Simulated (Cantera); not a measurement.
Input (Python, Cantera) and output of one run.

```python
import numpy as np
import cantera as ct

gas_names = [...]  # 87 gases of nasa_gas.yaml made of C, H, Si
cond_names = """
    C(gr) C6H6(L) C7H8(L) C8H18(L),n-octa Si(cr) Si(L) SiC(b)
""".split()


# ... load() reads the species with a 1 bar reference pressure and builds the phases ...
atoms = {
    'Si(CH3)4': {'Si': 1, 'C': 4, 'H': 12},
    'H2': {'H': 2},
}
top_T = {'C(gr)': 4500, 'SiC(b)': 3050}  # K; cautious upper limits of use, not melting points


# ... equilibrate(T, P, feed) seeds the gas with the atoms and calls Mixture.equilibrate('TP', solver="vcs", rtol=1e-11, max_steps=5000) ...
results = []
P = 100000  # Pa
for T in [925, 1025, 1125, 1225, 1325, 1425, 1525, 1625, 1725, 1825, 1925, 2025]:
    for m in [120, 250, 380, 520, 650, 780, 920, 1100, 1200, 1300, 1400]:
        feed = {'Si(CH3)4': 1, 'H2': m}  # mol
        mix = equilibrate(T, P, feed)
        results.append((T, P, feed, dict(zip(mix.species_names, mix.species_moles))))

for T, P, feed, n in results:
    print(f"{T:7g} {feed['H2']:10.4g}  " + (" + ".join(c for c in cond_names if n.get(c, 0) > 1e-12) or "gas only"))
```

Result:

```
    925        120  SiC(b)
    925        250  SiC(b)
    925        380  SiC(b)
    925        520  SiC(b)
    925        650  SiC(b)
    925        780  SiC(b)
    925        920  SiC(b)
    925       1100  SiC(b)
    925       1200  SiC(b)
    925       1300  SiC(b)
    925       1400  SiC(b)
   1025        120  SiC(b)
   1025        250  SiC(b)
   1025        380  SiC(b)
   1025        520  SiC(b)
   1025        650  SiC(b)
   1025        780  SiC(b)
   1025        920  SiC(b)
   1025       1100  SiC(b)
   1025       1200  SiC(b)
   1025       1300  SiC(b)
   1025       1400  SiC(b)
   1125        120  SiC(b)
   1125        250  SiC(b)
   1125        380  SiC(b)
   1125        520  SiC(b)
   1125        650  SiC(b)
   1125        780  SiC(b)
   1125        920  SiC(b)
   1125       1100  SiC(b)
   1125       1200  SiC(b)
   1125       1300  SiC(b)
   1125       1400  SiC(b)
   1225        120  C(gr) + SiC(b)
   1225        250  SiC(b)
   1225        380  SiC(b)
   1225        520  SiC(b)
   1225        650  SiC(b)
   1225        780  SiC(b)
   1225        920  SiC(b)
   1225       1100  SiC(b)
   1225       1200  SiC(b)
   1225       1300  SiC(b)
   1225       1400  SiC(b)
   1325        120  C(gr) + SiC(b)
   1325        250  C(gr) + SiC(b)
   1325        380  C(gr) + SiC(b)
   1325        520  SiC(b)
   1325        650  SiC(b)
   1325        780  SiC(b)
   1325        920  SiC(b)
   1325       1100  SiC(b)
   1325       1200  SiC(b)
   1325       1300  SiC(b)
   1325       1400  SiC(b)
   1425        120  C(gr) + SiC(b)
   1425        250  C(gr) + SiC(b)
   1425        380  C(gr) + SiC(b)
   1425        520  C(gr) + SiC(b)
   1425        650  C(gr) + SiC(b)
   1425        780  C(gr) + SiC(b)
   1425        920  SiC(b)
   1425       1100  SiC(b)
   1425       1200  SiC(b)
   1425       1300  SiC(b)
   1425       1400  SiC(b)
   1525        120  C(gr) + SiC(b)
   1525        250  C(gr) + SiC(b)
   1525        380  C(gr) + SiC(b)
   1525        520  C(gr) + SiC(b)
   1525        650  C(gr) + SiC(b)
   1525        780  C(gr) + SiC(b)
   1525        920  C(gr) + SiC(b)
   1525       1100  C(gr) + SiC(b)
   1525       1200  C(gr) + SiC(b)
   1525       1300  C(gr) + SiC(b)
   1525       1400  SiC(b)
   1625        120  C(gr) + SiC(b)
   1625        250  C(gr) + SiC(b)
   1625        380  C(gr) + SiC(b)
   1625        520  C(gr) + SiC(b)
   1625        650  C(gr) + SiC(b)
   1625        780  C(gr) + SiC(b)
   1625        920  C(gr) + SiC(b)
   1625       1100  C(gr) + SiC(b)
   1625       1200  C(gr) + SiC(b)
   1625       1300  C(gr) + SiC(b)
   1625       1400  C(gr) + SiC(b)
   1725        120  C(gr) + SiC(b)
   1725        250  C(gr) + SiC(b)
   1725        380  C(gr) + SiC(b)
   1725        520  C(gr) + SiC(b)
   1725        650  C(gr) + SiC(b)
   1725        780  C(gr) + SiC(b)
   1725        920  C(gr) + SiC(b)
   1725       1100  C(gr) + SiC(b)
   1725       1200  C(gr) + SiC(b)
   1725       1300  C(gr) + SiC(b)
   1725       1400  C(gr) + SiC(b)
   1825        120  C(gr) + SiC(b)
   1825        250  C(gr) + SiC(b)
   1825        380  C(gr) + SiC(b)
   1825        520  C(gr) + SiC(b)
   1825        650  C(gr) + SiC(b)
   1825        780  C(gr) + SiC(b)
   1825        920  C(gr) + SiC(b)
   1825       1100  C(gr) + SiC(b)
   1825       1200  C(gr) + SiC(b)
   1825       1300  C(gr) + SiC(b)
   1825       1400  C(gr) + SiC(b)
   1925        120  C(gr) + SiC(b)
   1925        250  C(gr) + SiC(b)
   1925        380  C(gr) + SiC(b)
   1925        520  C(gr) + SiC(b)
   1925        650  C(gr) + SiC(b)
   1925        780  C(gr) + SiC(b)
   1925        920  C(gr) + SiC(b)
   1925       1100  C(gr) + SiC(b)
   1925       1200  C(gr) + SiC(b)
   1925       1300  C(gr) + SiC(b)
   1925       1400  C(gr) + SiC(b)
   2025        120  C(gr) + SiC(b)
   2025        250  C(gr) + SiC(b)
   2025        380  C(gr) + SiC(b)
   2025        520  C(gr) + SiC(b)
   2025        650  C(gr) + SiC(b)
   2025        780  C(gr) + SiC(b)
   2025        920  C(gr) + SiC(b)
   2025       1100  C(gr) + SiC(b)
   2025       1200  C(gr) + SiC(b)
   2025       1300  C(gr) + SiC(b)
   2025       1400  SiC(b)
```

These are equilibrium values from Cantera (NASA tables, ideal gas, pure condensed phases), not measurements of a reactor.
